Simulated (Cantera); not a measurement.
A perfectly stirred reactor is fed with C2H6 : O2 : N2 = 0.0096 : 0.049 : 1 (molar parts), at 6.91 atm; it is held at 1200 K, and followed from long to short residence time.

Model: GRI-Mech 3.0 (53 species, 325 reactions), integrated in Cantera. The temperature is held fixed by assumption; the heat of reaction is taken as removed at once.

Question: What does this change do: N2 1 to 0.14 parts?

Answer: 
```
quantity                 before     after
----------------------  -------  --------
x(C2H6) at τ = 8.40 s   2.07e-6   8.57e-6
x(O2) at τ = 8.40 s      0.0146    0.0761
x(NO2) at τ = 8.40 s    4.62e-8   2.72e-8
x(OH) at τ = 8.40 s     8.45e-7   1.10e-6
x(NO) at τ = 8.40 s     2.14e-8   3.21e-9
x(C2H6) at τ = 36.0 ms  7.83e-5  0.000327
x(O2) at τ = 36.0 ms     0.0175    0.0871
x(NO2) at τ = 36.0 ms   4.44e-9   6.10e-9
x(OH) at τ = 36.0 ms    4.17e-6   5.85e-6
x(NO) at τ = 36.0 ms    8.80e-9   2.03e-9
```
